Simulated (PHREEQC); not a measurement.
PHREEQC input (ion-association model, phreeqc.dat):

```
SOLUTION 1
  temp 25
  units mmol/kgw
  pH 7 charge
  Cl 19.2
  Mg 9.6
END
USE solution 1
INCREMENTAL_REACTIONS true
KINETICS 1
  Pyrite
    -m0 2.3
    -parms 0.9 0.67 0.5 -0.11
  -steps 30000 17500 27900 43600 70000 111000 175000 279000 436000 700000 1.11e+06 1.75e+06 2.79e+06 4.36e+06 7e+06 1.11e+07
  -cvode true
EQUILIBRIUM_PHASES 1
  O2(g) -0.68 10
SELECTED_OUTPUT 1
  -reset false
  -pH true
  -pe true
  -ionic_strength true
  -water true
  -kinetic_reactants Pyrite
  -totals Cl Fe Mg S Fe(2) Fe(3) S(-2) S(6)
  -molalities H+ Mg+2 Fe+2 Cl- SO4-2 OH- O2 HSO4- S-2 HS-
    H2S MgOH+ MgSO4 FeOH+ Fe(OH)3- FeCl+ FeSO4 FeHSO4+ Fe(HS)2 Fe(HS)3-
    Fe+3 FeOH+2 Fe(OH)2+ Fe(OH)3 Fe(OH)4- Fe(OH)2 Fe2(OH)2+4 Fe3(OH)4+5 FeCl+2 FeCl2+
    FeCl3 FeSO4+ FeHSO4+2 Fe(SO4)2-
  -saturation_indices Pyrite Fe(OH)3(a)
PRINT
  -reset false
END
```

Selected output (columns that matter, 16 of 16 rows; time (s) added in front):

```
time (s)	pH	mu	Cl	Fe	Mg	S	m_H+	m_Mg+2	m_Cl-	m_SO4-2	si_Pyrite	si_Fe(OH)3(a)	k_Pyrite	dk_Pyrite
30000	3.5189	0.029339	0.0192	0.00015217	0.0096	0.00030434	0.00034598	0.0094831	0.019198	0.00018148	-227.84	-0.0181	2.2998	-0.00015217
47500	3.3674	0.029645	0.0192	0.00023139	0.0096001	0.00046278	0.00049071	0.0094262	0.019195	0.00027287	-226.97	-0.1136	2.2998	-7.922e-05
75400	3.2203	0.030114	0.0192	0.00035299	0.0096001	0.00070598	0.00068898	0.0093446	0.01919	0.00040745	-226.16	-0.2286	2.2996	-0.0001216
119000	3.0812	0.030791	0.0192	0.00053623	0.0096001	0.0010725	0.00094994	0.009234	0.019181	0.00059714	-225.41	-0.3623	2.2995	-0.00018323
189000	2.9465	0.031757	0.0192	0.00082028	0.0096002	0.0016406	0.0012973	0.0090861	0.019166	0.0008649	-224.71	-0.5202	2.2992	-0.00028405
300000	2.8165	0.033069	0.0192	0.0012557	0.0096002	0.0025114	0.001753	0.0088975	0.019145	0.0012315	-224.08	-0.704	2.2987	-0.00043542
475000	2.689	0.034815	0.019201	0.0019199	0.0096003	0.0038398	0.0023571	0.0086638	0.019118	0.0017289	-223.5	-0.9181	2.2981	-0.00066414
754000	2.5592	0.037198	0.019201	0.002944	0.0096004	0.005888	0.0031877	0.008376	0.019086	0.0024168	-222.95	-1.1703	2.2971	-0.0010241
1.19e+06	2.4276	0.040499	0.019201	0.0044907	0.0096005	0.0089814	0.0043324	0.008035	0.019052	0.0033642	-222.45	-1.4573	2.2955	-0.0015466
1.89e+06	2.2912	0.045395	0.019201	0.0068872	0.0096007	0.013774	0.0059633	0.0076347	0.019017	0.0047197	-221.96	-1.7804	2.2931	-0.0023963
3e+06	2.1542	0.052772	0.019202	0.01055	0.009601	0.021099	0.0082329	0.0071977	0.018979	0.006636	-221.49	-2.1215	2.2895	-0.0036618
4.75e+06	2.0201	0.063915	0.019203	0.016111	0.0096015	0.032221	0.011316	0.0067575	0.018938	0.0093064	-221.05	-2.4636	2.2839	-0.0055597
7.54e+06	1.8893	0.080874	0.019204	0.024644	0.0096022	0.049287	0.015471	0.0063427	0.018889	0.013024	-220.64	-2.7993	2.2754	-0.0085298
1.19e+07	1.7648	0.10604	0.019207	0.037468	0.0096033	0.074936	0.020883	0.0059821	0.018829	0.01806	-220.25	-3.1173	2.2625	-0.012817
1.89e+07	1.6438	0.14431	0.01921	0.057233	0.009605	0.11447	0.028019	0.0056718	0.018752	0.02507	-219.88	-3.4247	2.2428	-0.019748
3e+07	1.5279	0.20172	0.019215	0.08722	0.0096076	0.17444	0.037195	0.0054078	0.018657	0.034771	-219.53	-3.718	2.2128	-0.029948
```
